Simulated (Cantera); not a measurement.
Cantera run:

```python
import numpy as np
import cantera as ct

gas_names = """
    C CCL CCL2 CCL3 CCL4 CH CHCL CHCL3 CH2 CH2CL2 CH3 CH3CL CH4 C2 C2CL2 C2CL4 C2CL6 C2H C2HCL
    C2H2,acetylene C2H2,vinylidene C2H3,vinyl C2H4 C2H5 C2H6 C3 C3H3,propargyl C3H4,allene C3H4,propyne
    C3H4,cyclo- C3H5,allyl C3H6,propylene C3H6,cyclo- C3H7,n-propyl C3H7,i-propyl C3H8 C4 C4H2
    C4H4,1,3-cyclo- C4H6,butadiene C4H6,2-butyne C4H6,cyclo- C4H8,1-butene C4H8,cis2-buten
    C4H8,tr2-butene C4H8,isobutene C4H8,cyclo- C4H9,n-butyl C4H9,i-butyl C4H9,s-butyl C4H9,t-butyl
    C4H10,isobutane C4H10,n-butane C5 C5H6,1,3cyclo- C5H8,cyclo- C5H10,1-pentene C5H10,cyclo-
    C5H11,pentyl C5H11,t-pentyl C5H12,n-pentane C5H12,i-pentane CH3C(CH3)2CH3 C6H2 C6H5,phenyl C6H6
    C6H10,cyclo- C6H12,1-hexene C6H12,cyclo- C6H13,n-hexyl C7H7,benzyl C7H8 C7H14,1-heptene
    C7H15,n-heptyl C7H16,n-heptane C8H8,styrene C8H10,ethylbenz C8H16,1-octene C8H17,n-octyl
    C8H18,isooctane C8H18,n-octane C9H19,n-nonyl C10H8,naphthale C10H21,n-decyl C12H9,o-bipheny
    C12H10,bipheny CL CL2 H HCL H2 Si SiC SiC2 SiC4H12 SiCL SiCL2 SiCL3 SiCL4 SiH SiHCL3 SiH2 SiH2CL2
    SiH3 SiH3CL SiH4 Si2 Si2C Si3
""".split()
cond_names = """
    C(gr) C6H6(L) C7H8(L) C8H18(L),n-octa Si(cr) Si(L) SiC(b)
""".split()


def load(file, names, dense=False):
    # The tables refer to 1 bar. Condensed volumes are neglected.
    table = {s.name: s for s in ct.Species.list_from_file(file)}
    out = []
    for n in names:
        d = dict(table[n].input_data)
        d["thermo"] = dict(d["thermo"], **{"reference-pressure": 1e5})
        if dense:
            d["equation-of-state"] = {"model": "constant-volume", "density": "1e6 g/cm^3"}
        out.append(ct.Species.from_dict(d))
    return out


gas = ct.Solution(thermo="ideal-gas", species=load("nasa_gas.yaml", gas_names))
cond = {s.name: ct.Solution(thermo="fixed-stoichiometry", species=[s], name=s.name)
        for s in load("nasa_condensed.yaml", cond_names, dense=True)}
atoms = {
    'CH3SiCl3': {'C': 1, 'H': 3, 'Si': 1, 'CL': 3},
    'C3H8': {'C': 3, 'H': 8},
    'H2': {'H': 2},
}
top_T = {'C(gr)': 4500, 'SiC(b)': 3050}  # K; cautious upper limits of use, not melting points


def equilibrate(T, P, feed):
    n = {}
    for name, mol in feed.items():
        for a, k in atoms[name].items():
            n[a] = n.get(a, 0.0) + k * mol
    gas.TPX = T, P, n
    mass = sum(n.values()) * gas.mean_molecular_weight
    gas.equilibrate("TP")
    valid = [c for c in cond.values() if c.min_temp <= T <= top_T.get(c.name, c.max_temp)]
    mix = ct.Mixture([(gas, mass / gas.mean_molecular_weight)] + [(c, 0.0) for c in valid])
    mix.T, mix.P = T, P
    mix.equilibrate("TP", solver="vcs", rtol=1e-11, max_steps=5000)
    return mix


results = []
feed = {'CH3SiCl3': 1, 'C3H8': 0.55, 'H2': 140}  # mol
P = 5500  # Pa
for T in [950, 1100, 1250, 1400, 1550, 1700, 1850, 2000, 2150, 2300, 2450]:
    mix = equilibrate(T, P, feed)
    results.append((T, P, feed, dict(zip(mix.species_names, mix.species_moles))))
    x = sorted(zip(gas.X, gas.species_names), reverse=True)
    print(f"T = {T:g} K  P = {P:g} Pa  gas = {mix.phase_moles(0):.4g} mol")
    print("   x: " + "  ".join(f"{s} {v:.3e}" for v, s in x if v > 1e-06))
    print("   condensed (mol): " + ("  ".join(f"{mix.phase(i).name} {mix.phase_moles(i):.4g}"
          for i in range(1, mix.n_phases) if mix.phase_moles(i) > 1e-12) or "none"))
```

Result:

```
T = 950 K  P = 5500 Pa  gas = 143.9 mol
   x: H2 9.707e-01  HCL 2.051e-02  CH4 8.687e-03  SiCL4 7.071e-05  SiHCL3 1.535e-05
   condensed (mol): C(gr) 0.4122  SiC(b) 0.9875
T = 1100 K  P = 5500 Pa  gas = 144.9 mol
   x: H2 9.774e-01  HCL 2.069e-02  CH4 1.886e-03  SiCL4 1.966e-06  SiHCL3 1.370e-06
   condensed (mol): C(gr) 1.377  SiC(b) 0.9993
T = 1250 K  P = 5500 Pa  gas = 145.1 mol
   x: H2 9.787e-01  HCL 2.067e-02  CH4 5.793e-04  SiCL2 2.480e-06  H 2.039e-06
   condensed (mol): C(gr) 1.566  SiC(b) 0.9996
T = 1400 K  P = 5500 Pa  gas = 145.2 mol
   x: H2 9.791e-01  HCL 2.065e-02  CH4 2.278e-04  H 2.052e-05  SiCL2 6.165e-06  C2H2,acetylene 2.466e-06
   condensed (mol): C(gr) 1.617  SiC(b) 0.9991
T = 1550 K  P = 5500 Pa  gas = 145.2 mol
   x: H2 9.791e-01  HCL 2.063e-02  H 1.329e-04  CH4 1.072e-04  C2H2,acetylene 1.571e-05  SiCL2 1.276e-05  CL 2.235e-06
   condensed (mol): C(gr) 1.632  SiC(b) 0.9981
T = 1700 K  P = 5500 Pa  gas = 145.2 mol
   x: H2 9.786e-01  HCL 2.060e-02  H 6.215e-04  C2H2,acetylene 7.183e-05  CH4 5.769e-05  SiCL2 2.304e-05  CL 1.017e-05
   condensed (mol): C(gr) 1.624  SiC(b) 0.9965
T = 1850 K  P = 5500 Pa  gas = 145.4 mol
   x: H2 9.768e-01  HCL 2.053e-02  H 2.270e-03  C2H2,acetylene 2.555e-04  SiCL2 3.748e-05  CL 3.625e-05  CH4 3.436e-05  Si 3.528e-06  CH3 1.608e-06  SiH2 1.239e-06  SiCL 1.114e-06
   condensed (mol): C(gr) 1.577  SiC(b) 0.9935
T = 2000 K  P = 5500 Pa  gas = 145.7 mol
   x: H2 9.718e-01  HCL 2.036e-02  H 6.836e-03  C2H2,acetylene 7.465e-04  CL 1.067e-04  SiCL2 5.603e-05  Si 4.341e-05  CH4 2.205e-05  SiH 6.808e-06  SiCL 6.251e-06  SiH2 5.658e-06  CH3 3.069e-06  SiC2 1.797e-06  Si2C 1.190e-06
   condensed (mol): C(gr) 1.446  SiC(b) 0.9822
T = 2150 K  P = 5500 Pa  gas = 146.6 mol
   x: H2 9.596e-01  HCL 2.002e-02  H 1.762e-02  C2H2,acetylene 1.859e-03  Si 3.747e-04  CL 2.688e-04  SiCL2 7.781e-05  SiH 4.208e-05  SiC2 2.964e-05  SiCL 2.723e-05  SiH2 2.067e-05  Si2C 1.844e-05  CH4 1.487e-05  CH3 5.277e-06  C4H2 1.462e-06  C2H 1.025e-06
   condensed (mol): C(gr) 1.179  SiC(b) 0.9106
T = 2300 K  P = 5500 Pa  gas = 148.7 mol
   x: H2 9.328e-01  H 3.985e-02  HCL 1.929e-02  C2H2,acetylene 4.031e-03  Si 2.433e-03  CL 5.934e-04  SiC2 3.358e-04  SiH 2.024e-04  Si2C 1.977e-04  SiCL2 1.004e-04  SiCL 9.615e-05  SiH2 6.248e-05  CH4 1.024e-05  CH3 8.223e-06  C2H 7.779e-06  C4H2 7.133e-06  Si2 6.743e-06  C2H2,vinylidene 1.502e-06
   condensed (mol): C(gr) 0.8529  SiC(b) 0.4589
T = 2450 K  P = 5500 Pa  gas = 152.4 mol
   x: H2 8.860e-01  H 8.063e-02  HCL 1.831e-02  C2H2,acetylene 7.470e-03  Si 4.621e-03  CL 1.183e-03  SiC2 9.999e-04  SiH 2.912e-04  Si2C 2.103e-04  SiCL 1.062e-04  SiH2 5.912e-05  SiCL2 4.557e-05  C2H 4.381e-05  C4H2 2.596e-05  CH3 1.145e-05  Si2 8.970e-06  CH4 6.916e-06  C2H2,vinylidene 4.898e-06  C3 3.880e-06  CH2 2.125e-06  C2HCL 1.629e-06  SiC 1.605e-06  C 1.475e-06
   condensed (mol): none
```

Equilibrium computed with Cantera from the NASA thermochemical tables; the gas is ideal and each condensed phase is pure. The feed counts by its element totals alone. The tables' values for SiCl are old estimates; treat these amounts as uncertain. Gases not in the tables: Si2H6 and higher silanes.
